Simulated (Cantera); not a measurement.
An adiabatic, constant-volume homogeneous reactor starts with CH4 : CO : O2 : N2 : H2O = 1 : 0.084 : 4.98 : 18.7 : 3.4 (molar parts), at 1375 K and 72000 Pa. Integrator tolerance rtol = 1e-08.

Detailed kinetics in Cantera: GRI-Mech 3.0 (53 species, 325 reactions).

What does this change do: constant pressure in place of constant volume?


| quantity | before | after |
|---|---|---|
| time of steepest temperature rise | 4.86 ms | 4.99 ms |
| temperature at 6.00 s | 2239 K | 2087 K |
| equilibrium temperature | 2239 K | 2087 K |
| x(CH4) at 6.00 s | <1e-12 (gas-phase equilibrium <1e-12) | <1e-12 (gas-phase equilibrium <1e-12) |
| x(CO) at 6.00 s | 0.000871 (gas-phase equilibrium 0.000871) | 0.000379 (gas-phase equilibrium 0.000379) |
| x(O2) at 6.00 s | 0.0986 (gas-phase equilibrium 0.0986) | 0.100 (gas-phase equilibrium 0.100) |
| x(H2O2) at 6.00 s | 2.41e-7 (gas-phase equilibrium 2.41e-7) | 1.25e-7 (gas-phase equilibrium 1.25e-7) |
| x(CH2CO) at 6.00 s | <1e-12 (gas-phase equilibrium <1e-12) | <1e-12 (gas-phase equilibrium <1e-12) |
| x(OH) at 6.00 s | 0.00635 (gas-phase equilibrium 0.00635) | 0.00384 (gas-phase equilibrium 0.00384) |

What does this change do: O2 4.98 to 1.6 parts?


```csv
quantity,before,after
time of steepest temperature rise,4.86 ms,27.8 ms
temperature at 6.00 s,2239 K,2143 K
equilibrium temperature,2239 K,2143 K
x(CH4) at 6.00 s,<1e-12 (gas-phase equilibrium <1e-12),<1e-12 (gas-phase equilibrium <1e-12)
x(CO) at 6.00 s,0.000871 (gas-phase equilibrium 0.000871),0.0150 (gas-phase equilibrium 0.0150)
x(O2) at 6.00 s,0.0986 (gas-phase equilibrium 0.0986),4.99e-5 (gas-phase equilibrium 4.99e-5)
x(H2O2) at 6.00 s,2.41e-7 (gas-phase equilibrium 2.41e-7),4.21e-9 (gas-phase equilibrium 4.21e-9)
x(CH2CO) at 6.00 s,<1e-12 (gas-phase equilibrium <1e-12),<1e-12 (gas-phase equilibrium <1e-12)
x(OH) at 6.00 s,0.00635 (gas-phase equilibrium 0.00635),0.000658 (gas-phase equilibrium 0.000658)
```
